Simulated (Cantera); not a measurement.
Feed: 1 mol CHF3, equilibrated at 850 K and 0.100 bar.

Equilibrium computed with Cantera from the NASA thermochemical tables; the gas is ideal and each condensed phase is pure. Candidate condensed phases: C, C6H6, C7H8, C8H18; 95 gas species. Condensed phases not in the tables: fluorocarbon polymer. Gases not in the tables: C2F6 and larger saturated fluorocarbons. Kinetics and transport are ignored.

Base state: HF 0.667, CF4 0.333 (mole fractions); condensed: C(graphite).

Task: What changes in the equilibrium state with this change: CHF3 replaced by CH3F?

Result: 
| species | before | after |
|---|---|---|
| HF | 0.667 | 0.507 |
| H2 | <1e-9 | 0.479 |
| CH4 | <1e-9 | 0.0143 |
| CF4 | 0.333 | <1e-9 |
| C(graphite), mol | 0.500 | 0.972 |

Task: What changes in the equilibrium state with this change: temperature from 850 K to 3375 K?

Result: 
| species | before | after |
|---|---|---|
| F | <1e-9 | 0.500 |
| HF | 0.667 | 0.298 |
| CF | <1e-9 | 0.0914 |
| CF4 | 0.333 | 9.46e-7 |
| C3 | <1e-9 | 0.0541 |
| CF2 | <1e-9 | 0.0231 |
| H | <1e-9 | 0.0131 |
| C | <1e-9 | 0.00958 |
| C2 | <1e-9 | 0.00743 |
| C5 | <1e-9 | 0.00172 |
| C4 | <1e-9 | 0.000380 |
| C2H | <1e-9 | 0.000374 |
| C(graphite), mol | 0.500 | 0 |
